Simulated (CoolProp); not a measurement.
A single-stage vapour-compression cycle with the fluid: evaporating at 262.15 K (dew point), condensing at 331.15 K (bubble point), superheat 8 K, subcooling 8 K, compressor efficiency 0.85, no pressure losses. The same conditions are run with several fluids, on thermodynamics alone (safety and materials aside).

The numbers come from the reference Helmholtz-energy equation of state of each fluid (R245fa: Akasaka 2015; R134a: Tillner-Roth 1994; R1234ze(E): Thol 2016; R22: Kamei 1995; R245ca: Zhou 2016; propane: Lemmon 2009) in CoolProp.

Problem. Rank R245fa, R134a, R1234ze(E), R22, R245ca, propane by cooling COP, highest first.

Solution. R245ca (2.53), R245fa (2.50), R22 (2.37), R134a (2.34), R1234ze(E) (2.32), propane (2.30)

```tsv
fluid	pressure ratio	discharge temperature (K)	refrigerating effect (kJ/kg)	volumetric capacity (kJ/m³)
R245fa	13.9	340.9	137	261
R134a	8.32	353.2	127	1180
R1234ze(E)	8.59	342.4	114	859
R22	6.79	380.0	143	2040
R245ca	15.8	340.2	147	173
propane	6.08	352.4	239	1700
```
